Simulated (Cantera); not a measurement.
Input: 1 mol SiO2, 6.2 mol C, 0.17 mol N2, at 83.0 Pa.

These are equilibrium values from Cantera (NASA tables, ideal gas, pure condensed phases), not measurements of a reactor. Candidate condensed phases: C, Si, SiC, SiO2, Si2N2O, Si3N4; 34 gas species. Rates play no part. All values below are at 1775 K.

Base state: CO 0.917, N2 0.0783, SiO 0.00474, Si 5.67e-5 (mole fractions); condensed: C(graphite) + SiC(s).

Problem. What changes in the equilibrium state with this change: 0.003 mol CH4 added?

Solution. 
```tsv
species	before	after
CO	0.917	0.914
N2	0.0783	0.0781
SiO	0.00474	0.00472
H2	0	0.00247
H	0	0.000499
HCN	0	7.53e-5
Si	5.67e-5	5.67e-5
C(graphite), mol	3.22	3.22
SiC(s), mol	0.990	0.990
```
Further candidate phases: C6H6, C7H8, C8H18, H2O.
